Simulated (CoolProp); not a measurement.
The numbers come from the reference Helmholtz-energy equation of state, Akasaka 2012 in CoolProp.

**Question.** Give the vapour pressure (kPa), liquid density (kg/m³), vapour density (kg/m³), liquid cp (kJ/(kg K)) of saturated CF3OCH3 (HFE-143m) at -15.75, 58.05, 63.75 °C.

**Answer.** 
| T (°C) | p (kPa) | liquid density (kg/m³) | vapour density (kg/m³) | liquid cp (kJ/(kg K)) |
|---|---|---|---|---|
| -15.75 | 141 | 1210 | 7.03 | 1.36 |
| 58.05 | 1360 | 966 | 68.6 | 1.67 |
| 63.75 | 1560 | 940 | 79.9 | 1.73 |
